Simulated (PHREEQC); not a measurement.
PHREEQC input (ion-association model, phreeqc.dat):

```
SOLUTION 1
  temp 25
  units mmol/kgw
  pH 7 charge
  S(6) 0.848
  Zn 0.82
  Na 0.056
END
```

Output (species under 1e-12 mol/kgw left out):

```
Initial solution 1.

-----------------------------Solution composition------------------------------

	Elements           Molality       Moles

	Na                5.600e-05   5.600e-05
	S(6)              8.480e-04   8.480e-04
	Zn                8.200e-04   8.200e-04

----------------------------Description of solution----------------------------

                                       pH  =   6.100      Charge balance
                                       pe  =   4.000
    Specific Conductance (µS/cm,  25°C)  = 188
                        Density (g/cm³)  =   0.99718
                               Volume (L)  =   1.00296
                        Activity of water  =   1.000
                 Ionic strength (mol/kgw)  =   3.032e-03
                       Mass of water (kg)  =   1.000e+00
                 Total alkalinity (eq/kg)  =   3.273e-14
                       Temperature (°C)  =  25.00
                  Electrical balance (eq)  =   5.741e-13
 Percent error, 100*(Cat-|An|)/(Cat+|An|)  =   0.00
                               Iterations  =   5
                                  Total H  = 1.110124e+02
                                  Total O  = 5.550961e+01

----------------------------Distribution of species----------------------------

                                               Log       Log       Log    mole V
   Species          Molality    Activity  Molality  Activity     Gamma  cm³/mol

   H+              8.394e-07   7.940e-07    -6.076    -6.100    -0.024      0.00
   OH-             1.355e-08   1.275e-08    -7.868    -7.895    -0.026     -4.08
   H2O             5.551e+01   1.000e+00     1.744    -0.000     0.000     18.07
Na            5.600e-05
   Na+             5.583e-05   5.260e-05    -4.253    -4.279    -0.026     -1.44
   NaSO4-          1.686e-07   1.590e-07    -6.773    -6.799    -0.026     13.93
S(6)          8.480e-04
   SO4-2           7.647e-04   6.030e-04    -3.117    -3.220    -0.103     14.60
   ZnSO4           8.207e-05   8.213e-05    -4.086    -4.085     0.000     21.71
   Zn(SO4)2-2      5.122e-07   4.026e-07    -6.291    -6.395    -0.105    -13.03
   NaSO4-          1.686e-07   1.590e-07    -6.773    -6.799    -0.026     13.93
   HSO4-           4.944e-08   4.655e-08    -7.306    -7.332    -0.026     40.30
Zn            8.200e-04
   Zn+2            7.365e-04   5.810e-04    -3.133    -3.236    -0.103    -25.28
   ZnSO4           8.207e-05   8.213e-05    -4.086    -4.085     0.000     21.71
   ZnOH+           8.521e-07   8.023e-07    -6.069    -6.096    -0.026     (0)
   Zn(SO4)2-2      5.122e-07   4.026e-07    -6.291    -6.395    -0.105    -13.03
   Zn(OH)2         1.159e-08   1.160e-08    -7.936    -7.935     0.000     (0)

------------------------------Saturation indices-------------------------------

  Phase               SI** log IAP   log K(298 K,   1 atm)

  H2(g)           -20.25    -23.35   -3.10  H2
  H2O(g)           -1.50     -0.00    1.50  H2O
  O2(g)           -42.79    -45.68   -2.89  O2
  Zn(OH)2(e)       -2.54      8.96   11.50  Zn(OH)2

**For a gas, SI = log10(fugacity). Fugacity = pressure * phi / 1 atm.
  For ideal gases, phi = 1.
```

This is a speciation only: nothing precipitates in the calculation. Rows of some solids may be left out of the saturation table. The pe isn't typed and stays at its default of 4, so the indices of metals, sulfur and redox gases mean little.
